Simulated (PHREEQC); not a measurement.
Part of a PHREEQC output (ion-association model, phreeqc.dat) (species under 1e-09 mol/kgw left out):

```
Initial solution 1.

-----------------------------Solution composition------------------------------

	Elements           Molality       Moles

	Cl                1.860e-01   1.860e-01
	Cu(2)             9.300e-02   9.300e-02
	S(6)              3.000e-03   3.000e-03

----------------------------Description of solution----------------------------

                                       pH  =   2.340      Charge balance
                                       pe  =   4.000
    Specific Conductance (µS/cm,  25°C)  = 17073
                        Density (g/cm³)  =   1.00855
                               Volume (L)  =   1.00421
                        Activity of water  =   0.995
                 Ionic strength (mol/kgw)  =   2.574e-01
                       Mass of water (kg)  =   1.000e+00
                 Total alkalinity (eq/kg)  =  -6.000e-03
                       Temperature (°C)  =  25.00
                  Electrical balance (eq)  =   2.943e-11
 Percent error, 100*(Cat-|An|)/(Cat+|An|)  =   0.00
                               Iterations  =   8
                                  Total H  = 1.110184e+02
                                  Total O  = 5.551822e+01

----------------------------Distribution of species----------------------------

                                               Log       Log       Log    mole V
   Species          Molality    Activity  Molality  Activity     Gamma  cm³/mol

   H+              5.800e-03   4.570e-03    -2.237    -2.340    -0.104      0.00
   H2O             5.551e+01   9.953e-01     1.744    -0.002     0.000     18.07
Cl            1.860e-01
   Cl-             1.738e-01   1.211e-01    -0.760    -0.917    -0.157     18.51
   CuCl+           1.128e-02   7.888e-03    -1.948    -2.103    -0.155      1.24
   CuCl2           4.834e-04   5.129e-04    -3.316    -3.290     0.026     31.02
   CuCl3-          3.151e-07   2.204e-07    -6.502    -6.657    -0.155     (0)
Cu(2)         9.300e-02
   Cu+2            7.969e-02   2.420e-02    -1.099    -1.616    -0.518    -25.68
   CuCl+           1.128e-02   7.888e-03    -1.948    -2.103    -0.155      1.24
   CuSO4           1.549e-03   1.644e-03    -2.810    -2.784     0.026     13.09
   CuCl2           4.834e-04   5.129e-04    -3.316    -3.290     0.026     31.02
   CuCl3-          3.151e-07   2.204e-07    -6.502    -6.657    -0.155     (0)
   CuOH+           7.537e-08   5.272e-08    -7.123    -7.278    -0.155     (0)
   Cu2(OH)2+2      4.112e-09   1.216e-09    -8.386    -8.915    -0.529     (0)
S(6)          3.000e-03
   CuSO4           1.549e-03   1.644e-03    -2.810    -2.784     0.026     13.09
   SO4-2           1.250e-03   3.327e-04    -2.903    -3.478    -0.575     16.31
   HSO4-           2.005e-04   1.478e-04    -3.698    -3.830    -0.132     40.70

------------------------------Saturation indices-------------------------------

  Phase               SI** log IAP   log K(298 K,   1 atm)

  H2(g)           -12.73    -15.83   -3.10  H2
  H2O(g)           -1.50     -0.00    1.50  H2O
  O2(g)           -57.83    -60.72   -2.89  O2

**For a gas, SI = log10(fugacity). Fugacity = pressure * phi / 1 atm.
  For ideal gases, phi = 1.
```

Question: What share of the Cl does its main species hold, and what mean charge does dissolved Cl carry?

Answer: Cl- holds 93 % of the Cl; over all its species the charge per Cl is -0.87.

Precipitation was switched off in this run. Rows of some solids may be left out of the saturation table. The pe isn't typed and stays at its default of 4, so the indices of metals, sulfur and redox gases mean little. The printed conductance leaves out ions that have no diffusion coefficient in the database.
